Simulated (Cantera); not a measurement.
Source: NASA polynomial tables (part measured, part estimated), evaluated in Cantera. Values are per mole of reaction as written; species without (g) are pure solids or liquids, kept so even where they would boil at 1 bar. VO: taken at fixed stoichiometry.

Question: Between 300 and 2500 K, where is each reaction favourable under standard conditions?
- VO₂(g) + H₂O(g) → 2 OH(g) + VO

Answer: 
- VO₂(g) + H₂O(g) → 2 OH(g) + VO: ΔG° is 136 kJ at 300 K and 147 kJ at 2500 K; it stays positive (K < 1). ΔH° is 235 kJ and ΔS° 35 J/K at 2500 K.
